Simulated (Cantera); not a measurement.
A freely propagating, adiabatic, planar premixed flame of C₂H₆ : O₂ : N₂ = 1 : 2.5 : 7.3 (molar parts), unburnt at 300 K and 2.00 bar; mixture-averaged transport, grid criteria slope 0.08 and curve 0.16, no radiation.

Computed with Cantera and GRI-Mech 3.0 (53 species, 325 reactions). Burning velocities carry a grid error of a few per cent, more on coarse grids.

x: mole fraction of selected species; z is measured from the peak of heat release.

```csv
z (mm),T (K),u (m/s),x C₂H₆,x O₂,x N₂O,x NO,x CO₂,x C₂H
-0.609,300,0.391,0.0925,0.231,<1e-8,<1e-8,2.94e-8,<1e-8
-0.406,301,0.394,0.0921,0.230,<1e-8,<1e-8,1.37e-6,<1e-8
-0.305,312,0.410,0.0914,0.228,<1e-8,<1e-8,2.24e-5,<1e-8
-0.203,411,0.551,0.0879,0.217,<1e-8,[?],0.000419,<1e-8
-0.102,976,1.37,0.0588,0.157,1.01e-8,[?],0.00592,<1e-8
-0.0508,1451,2.11,0.0239,0.101,2.33e-8,[?],0.0141,7.20e-8
0,1863,2.79,0.00158,0.0461,3.67e-8,[?],0.0261,3.60e-6
0.0508,2071,3.12,1.09e-5,0.0159,3.60e-8,[?],0.0378,7.60e-6
0.102,2144,3.22,2.00e-7,0.00518,3.04e-8,[?],0.0463,3.51e-6
0.203,2181,3.27,<1e-8,0.000832,2.25e-8,[?],0.0544,3.75e-7
0.406,2202,3.29,<1e-8,0.000265,1.64e-8,[?],0.0578,<1e-8
0.812,2223,3.32,<1e-8,0.000146,1.25e-8,0.000134,0.0580,<1e-8
1.62,2241,3.34,<1e-8,6.78e-5,<1e-8,0.000138,0.0578,<1e-8
```

**Question.** Fill in the missing entries.

**Answer.** 
- -0.203, x NO: 1.38e-7
- -0.102, x NO: 4.97e-6
- -0.0508, x NO: 1.40e-5
- 0, x NO: 2.70e-5
- 0.0508, x NO: 4.75e-5
- 0.102, x NO: 7.00e-5
- 0.203, x NO: 0.000100
- 0.406, x NO: 0.000123
